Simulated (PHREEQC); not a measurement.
# Arsenic or selenium liquor with buffer: speciation

Solution A (1.4 mmol/kgw NaAsO2, 52 mmol/kgw H2SO4 and 1.8 mmol/kgw CaCl2) is mixed with solution B (0.0041 mol/kgw NaH2PO4 and 0.017 mol/kgw Na2SO4) at 25 °C; shares are by mass of water, 1 kg in all. No oxygen is let in. CO2 from the air is kept out. Only these solids could form: Gypsum, Portlandite, Hydroxyapatite, Arsenolite, Halite, Mirabilite.

The series has 11 steps of share of solution B, from 0 to 1.

All values are PHREEQC results (ion-association model, wateq4f.dat), not measurements.

**Question.** Between which two steps does the pH jump most, and from what to what?

**Answer.** Between share of solution B = 0.9 and 1: from 2.35 to 4.86.

Complexes and solids missing from the database can't appear. H3PO4, which wateq4f.dat lacks, is added to it with the constant of phreeqc.dat.
